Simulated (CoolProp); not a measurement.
Model: reference Helmholtz-energy equation of state, Akasaka 2012, in CoolProp.

Q: Give the vapour pressure (kPa), liquid density (kg/m³), liquid cp (kJ/(kg K)) of saturated CF3OCH3 (HFE-143m) at 38.95 °C.

A: 
```
T (°C)  p (kPa)  liquid density (kg/m³)  liquid cp (kJ/(kg K))
------  -------  ----------------------  ---------------------
38.95       847                    1040                   1.54
```
